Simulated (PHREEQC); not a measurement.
Consider water at 25 °C with 0.00034 mol Pb(NO3)2, 0.00073 mol ZnCl2, 0.0041 mol NaH2PO4 and 0.00021 mol Na2SO4 per kg of water. Closed to the air; pH follows from the charge balance.

The numbers come from PHREEQC with the ion-association model, wateq4f.dat.

This is a speciation only: nothing precipitates in the calculation.

Q: Order these Pb species by the share of Pb that they hold, largest first: Pb+2, PbNO3+, PbSO4, PbCl+.

A: Pb+2 (91 %), PbSO4 (4.4 %), PbCl+ (3.6 %), PbNO3+ (0.63 %)

The pH is 4.84 and the ionic strength 0.00782 mol/kgw. Saturation is exceeded, for instance for Clpyromorphite, Hxypyromorphite; the values hold only as long as no solid forms. H3PO4, which wateq4f.dat lacks, is added to it with the constant of phreeqc.dat. The database has no phosphate complexes of Pb, Zn.
